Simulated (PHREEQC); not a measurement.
Reverse-osmosis reject: speciation

A made-up water analysis in mg/L, 20 °C, pH 6.31, pe 9.9:

| constituent | mg/L |
|---|---|
| Na | 189 |
| K | 83.7 |
| Ca | 54 |
| Mg | 237 |
| Cl | 432 |
| S(6) as SO4 | 847 |
| Alkalinity as HCO3 | 132 |
| Ba | 2.75 |
| B | 0.0884 |
| Br | 6.98 |
| Li | 1.06 |
| Si as SiO2 | 0.41 |

Valence states are taken as typed.

Equilibrium calculation in PHREEQC: ion-association model, wateq4f.dat.

The ionic strength is 0.0416 mol/kgw and the charge-balance error is 1.2 %.

| species | molality | activity | log γ |
|---|---|---|---|
| Cl- | 0.0122 | 0.0101 | -0.083 |
| Na+ | 0.00811 | 0.00678 | -0.078 |
| Mg+2 | 0.00739 | 0.00376 | -0.293 |
| SO4-2 | 0.00609 | 0.00298 | -0.311 |
| MgSO4 | 0.00228 | 0.00231 | 0.004 |
| K+ | 0.00211 | 0.00174 | -0.083 |
| HCO3- | 0.00206 | 0.00173 | -0.076 |
| CO2 | 0.00202 | 0.00204 | 0.004 |

This is a speciation only: nothing precipitates in the calculation. The solution is supersaturated, for example in Barite, so a real one may precipitate; this is no full list. Species that the database lacks are ignored.
